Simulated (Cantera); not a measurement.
A Cantera script and what it prints.

```python
import numpy as np
import cantera as ct

gas_names = """
    NbO2 O3 NO2 N2O
""".split()
cond_names = """
    NbO(s) NbO(L) Nb(cr) Nb(L) Nb2O5(s) Nb2O5(L)
""".split()


def load(file, names, dense=False):
    # The tables refer to 1 bar. Condensed volumes are neglected.
    table = {s.name: s for s in ct.Species.list_from_file(file)}
    out = []
    for n in names:
        d = dict(table[n].input_data)
        d["thermo"] = dict(d["thermo"], **{"reference-pressure": 1e5})
        if dense:
            d["equation-of-state"] = {"model": "constant-volume", "density": "1e6 g/cm^3"}
        out.append(ct.Species.from_dict(d))
    return out


species = {s.name: s for s in load("nasa_gas.yaml", gas_names) + load("nasa_condensed.yaml", cond_names)}
# Each term lists the table entries of one substance; the one whose range holds T is used.
reactions = {
    '3 NbO2(g) = O3(g) + 3 NbO':
        [(-3, ['NbO2']), (1, ['O3']), (3, ['NbO(s)', 'NbO(L)'])],
    '10 NO2(g) + 6 Nb = 5 N2O(g) + 3 Nb2O5':
        [(-10, ['NO2']), (-6, ['Nb(cr)', 'Nb(L)']), (5, ['N2O']), (3, ['Nb2O5(s)', 'Nb2O5(L)'])],
}


def pick(names, T):
    return next(species[n] for n in names if species[n].thermo.min_temp <= T <= species[n].thermo.max_temp)


results = []
for label, terms in reactions.items():
    print(label)
    print("     T/K   dH/kJ  dS/(J/K)   dG/kJ   log10 K")
    for T in [1075, 1100, 1125, 1150, 1175, 1200, 1225, 1250]:
        used = [(nu, pick(names, T)) for nu, names in terms]
        dH = sum(nu * s.thermo.h(T) for nu, s in used) / 1e6
        dS = sum(nu * s.thermo.s(T) for nu, s in used) / 1e3
        dG = dH - T * dS / 1e3
        logK = -dG * 1e6 / (ct.gas_constant * T * np.log(10))
        results.append((label, T, dH, dS, dG, logK, [s.name for _, s in used]))
        print(f"{T:8g} {dH:8.1f} {dS:8.1f} {dG:8.1f} {logK:8.2f}")
```

Result:

```
3 NbO2(g) = O3(g) + 3 NbO
     T/K   dH/kJ  dS/(J/K)   dG/kJ   log10 K
    1075   -488.2   -395.5    -63.1     3.07
    1100   -487.1   -394.4    -53.2     2.53
    1125   -486.0   -393.4    -43.4     2.01
    1150   -484.8   -392.4    -33.5     1.52
    1175   -483.7   -391.4    -23.7     1.06
    1200   -482.5   -390.5    -14.0     0.61
    1225   -481.3   -389.5     -4.2     0.18
    1250   -480.1   -388.5      5.5    -0.23
10 NO2(g) + 6 Nb = 5 N2O(g) + 3 Nb2O5
     T/K   dH/kJ  dS/(J/K)   dG/kJ   log10 K
    1075  -5554.7   -983.6  -4497.4   218.53
    1100  -5552.1   -981.2  -4472.8   212.39
    1125  -5549.5   -978.8  -4448.3   206.54
    1150  -5546.8   -976.5  -4423.9   200.94
    1175  -5544.2   -974.2  -4399.5   195.58
    1200  -5541.6   -972.0  -4375.2   190.44
    1225  -5539.0   -969.9  -4350.9   185.52
    1250  -5536.4   -967.8  -4326.7   180.80
```

Source: NASA polynomial tables (part measured, part estimated), evaluated in Cantera. NbO: taken at fixed stoichiometry. Condensed species are held in their standard states even where they would react or evaporate.
